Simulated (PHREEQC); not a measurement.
PHREEQC input (ion-association model, wateq4f.dat):

```
SOLUTION 1
  temp 81
  units mmol/kgw
  pH 7 charge
  C(4) 20
  Na 20.047
  N(-3) 6.6
  Cl 0.047
END
```

Output (species under 1e-08 mol/kgw left out):

```
Initial solution 1.

-----------------------------Solution composition------------------------------

	Elements           Molality       Moles

	C(4)              2.000e-02   2.000e-02
	Cl                4.700e-05   4.700e-05
	N(-3)             6.600e-03   6.600e-03
	Na                2.005e-02   2.005e-02

----------------------------Description of solution----------------------------

                                       pH  =   8.393      Charge balance
                                       pe  =   4.000
                        Activity of water  =   0.999
                 Ionic strength (mol/kgw)  =   2.089e-02
                       Mass of water (kg)  =   1.000e+00
                 Total alkalinity (eq/kg)  =   2.660e-02
                       Total CO2 (mol/kg)  =   2.000e-02
                       Temperature (°C)  =  81.00
                  Electrical balance (eq)  =  -1.993e-14
 Percent error, 100*(Cat-|An|)/(Cat+|An|)  =  -0.00
                               Iterations  =   7
                                  Total H  = 1.110521e+02
                                  Total O  = 5.556615e+01

----------------------------Distribution of species----------------------------

                                               Log       Log       Log    mole V
   Species          Molality    Activity  Molality  Activity     Gamma  cm³/mol

   OH-             7.410e-05   6.298e-05    -4.130    -4.201    -0.071     (0)
   H2O             5.551e+01   9.992e-01     1.744    -0.000     0.000     18.55
C(4)          2.000e-02
   HCO3-           1.811e-02   1.558e-02    -1.742    -1.807    -0.065     (0)
   NaCO3-          1.082e-03   9.309e-04    -2.966    -3.031    -0.065     (0)
   CO3-2           5.260e-04   2.878e-04    -3.279    -3.541    -0.262     (0)
   NaHCO3          1.404e-04   1.411e-04    -3.852    -3.850     0.002     (0)
   CO2             1.380e-04   1.387e-04    -3.860    -3.858     0.002     (0)
Cl            4.700e-05
   Cl-             4.700e-05   3.997e-05    -4.328    -4.398    -0.070     (0)
N(-3)         6.600e-03
   NH3             5.056e-03   5.056e-03    -2.296    -2.296     0.000     (0)
   NH4+            1.544e-03   1.318e-03    -2.811    -2.880    -0.069     (0)
Na            2.005e-02
   Na+             1.882e-02   1.611e-02    -1.725    -1.793    -0.068     (0)
   NaCO3-          1.082e-03   9.309e-04    -2.966    -3.031    -0.065     (0)
   NaHCO3          1.404e-04   1.411e-04    -3.852    -3.850     0.002     (0)

------------------------------Saturation indices-------------------------------

  Phase               SI** log IAP   log K(354 K,   1 atm)

  CO2(g)           -1.95     -3.86   -1.90  CO2
  H2(g)           -24.79    -28.14   -3.35  H2
  H2O(g)           -0.29     -0.00    0.29  H2O
  Halite           -7.88     -6.19    1.69  NaCl
  Nahcolite        -3.48     -3.60   -0.12  NaHCO3
  Natron           -7.64     -7.13    0.51  Na2CO3:10H2O
  NH3(g)           -3.12     -2.30    0.82  NH3
  O2(g)           -17.78    -20.89   -3.11  O2
  Thermonatrite    -6.93     -7.13   -0.20  Na2CO3:H2O
  Trona            -7.85    -10.73   -2.88  NaHCO3:Na2CO3:2H2O

**For a gas, SI = log10(fugacity). Fugacity = pressure * phi / 1 atm.
  For ideal gases, phi = 1.
```

This is a speciation only: nothing precipitates in the calculation. Away from 25 °C the constants follow the database's enthalpies or fits; those with neither stay at their 25 °C values. Rows of some solids may be left out of the saturation table. The pe isn't typed and stays at its default of 4, so the indices of metals, sulfur and redox gases mean little. Solids whose constants lack an enthalpy keep their 25 °C log K in the table.
